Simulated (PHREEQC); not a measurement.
PHREEQC input (Pitzer model, pitzer.dat):

```
SOLUTION 1
  temp 25
  units mol/kgw
  pH 7 charge
  Cl 2.8
  Mg 1.4
  Br 0.56
  K 0.56
  C(4) 1 CO2(g) 0
END
```

Output (species under 1e-08 mol/kgw left out):

```
Initial solution 1.

-----------------------------Solution composition------------------------------

	Elements           Molality       Moles

	Br                5.600e-01   5.600e-01
	C(4)              1.982e-02   1.982e-02  Equilibrium with CO2(g)
	Cl                2.800e+00   2.800e+00
	K                 5.600e-01   5.600e-01
	Mg                1.400e+00   1.400e+00

----------------------------Description of solution----------------------------

                                       pH  =   3.452      Charge balance
                                       pe  =   4.000
    Specific Conductance (µS/cm,  25°C)  = 131210
                        Density (g/cm³)  =   1.13842
                               Volume (L)  =   1.05480
                        Activity of water  =   0.883
                 Ionic strength (mol/kgw)  =   4.760e+00
                       Mass of water (kg)  =   1.000e+00
                 Total alkalinity (eq/kg)  =  -1.092e-14
                       Total CO2 (mol/kg)  =   1.982e-02
                       Temperature (°C)  =  25.00
                  Electrical balance (eq)  =  -3.372e-09
 Percent error, 100*(Cat-|An|)/(Cat+|An|)  =  -0.00
                               Iterations  =  21
                         Gamma iterations  =   6
                      Osmotic coefficient  =   1.29240
                         Density of water  =   0.99704
                                  Total H  = 1.110127e+02
                                  Total O  = 5.554597e+01

----------------------------Distribution of species----------------------------

                                                    MacInnes  MacInnes
                                MacInnes       Log       Log       Log    mole V
   Species          Molality    Activity  Molality  Activity     Gamma  cm³/mol

   H+              1.181e-04   3.536e-04    -3.928    -3.452     0.476      0.00
   H2O             5.551e+01   8.831e-01     1.744    -0.054     0.000     18.07
Br            5.600e-01
   Br-             5.600e-01   4.325e-01    -0.252    -0.364    -0.112     26.08
C(4)          1.982e-02
   CO2             1.970e-02   3.384e-02    -1.706    -1.471     0.235     34.43
   HCO3-           1.181e-04   3.850e-05    -3.928    -4.414    -0.487     34.65
Cl            2.800e+00
   Cl-             2.800e+00   1.648e+00     0.447     0.217    -0.230     19.90
K             5.600e-01
   K+              5.600e-01   4.686e-01    -0.252    -0.329    -0.077     11.58
Mg            1.400e+00
   Mg+2            1.400e+00   1.919e+00     0.146     0.283     0.137    -18.32

------------------------------Saturation indices-------------------------------

  Phase               SI** log IAP   log K(298 K,   1 atm)

  Bischofite       -4.20      0.39    4.59  MgCl2:6H2O
  Brucite         -10.03    -20.91  -10.88  Mg(OH)2
  Carnallite       -4.14      0.28    4.42  KMgCl3:6H2O
  CO2(g)           -0.00     -1.47   -1.47  CO2	 Pressure   1.0 atm, phi 0.994
  H2O(g)           -1.56     -0.05    1.50  H2O
  Kalicinite       -5.14    -15.08   -9.94  KHCO3
  Magnesite        -3.19    -11.02   -7.83  MgCO3
  MgCl2_2H2O      -13.95      0.61   14.56  MgCl2:2H2O
  MgCl2_4H2O       -6.48      0.50    6.98  MgCl2:4H2O
  Sylvite          -1.01     -0.11    0.90  KCl

**For a gas, SI = log10(fugacity). Fugacity = pressure * phi / 1 atm.
  For ideal gases, phi = 1.
```

This is a speciation only: nothing precipitates in the calculation. Species that the database lacks are ignored. In brines, pH and single-ion activities rest on the MacInnes convention. Rows of some solids may be left out of the saturation table. The pe isn't typed and stays at its default of 4, so the indices of metals, sulfur and redox gases mean little.
